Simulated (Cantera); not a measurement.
Source: NASA polynomial tables (part measured, part estimated), evaluated in Cantera. Values are per mole of reaction as written; species without (g) are pure solids or liquids, kept so even where they would boil at 1 bar.

C3H8(g) + 9 Cl(g) → 3 CHCl3(g) + 5 H(g)

| T (K) | ΔH° (kJ) | ΔS° (J/K) | ΔG° (kJ) | log10 K |
|---|---|---|---|---|
| 1425 | -183.9 | -260.9 | 187.9 | -6.89 |
| 1500 | ? | ? | ? | ? |
| 1575 | -183.0 | -260.3 | 227.0 | -7.53 |
| 1650 | -182.6 | -260.1 | 246.5 | -7.80 |
| 1725 | ? | ? | ? | ? |
| 1800 | -182.1 | -259.8 | 285.5 | -8.28 |
| 1875 | -181.9 | -259.7 | 305.0 | -8.50 |
| 1950 | -181.8 | -259.6 | 324.4 | -8.69 |

Task: What belongs in the gaps?

Result: 
- 1500, ΔH° (kJ): -183.4
- 1500, ΔS° (J/K): -260.6
- 1500, ΔG° (kJ): 207.5
- 1500, log10 K: -7.22
- 1725, ΔH° (kJ): -182.3
- 1725, ΔS° (J/K): -259.9
- 1725, ΔG° (kJ): 266.0
- 1725, log10 K: -8.05
